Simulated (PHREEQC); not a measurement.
Model water analysis in mg/kgw, 65 °C, pH 6.79, pe 2.5:

| constituent | mg/kgw |
|---|---|
| Na | 1970 |
| K | 86.6 |
| Ca | 138 |
| Mg | 283 |
| Cl | 3850 |
| S(6) as SO4 | 435 |
| Alkalinity as HCO3 | 9.48 |
| Ba | 2.75 |
| Br | 2.15 |

Cl is adjusted to close the charge balance.
Valence states are taken as typed.

Equilibrium calculation in PHREEQC: ion-association model, phreeqc.dat.

Precipitation was switched off in this run.

Task: What specific conductance, density does the model give?

Result: specific conductance 23600 µS/cm; density 0.985 g/cm³.

Task: In which forms is S present?

Result: SO4-2 53 %, MgSO4 34 %, NaSO4- 8.9 %, CaSO4 4.1 % of the S.

Saturation is exceeded, for instance for Barite; the values hold only as long as no solid forms. Away from 25 °C the constants follow the database's enthalpies or fits; those with neither stay at their 25 °C values.
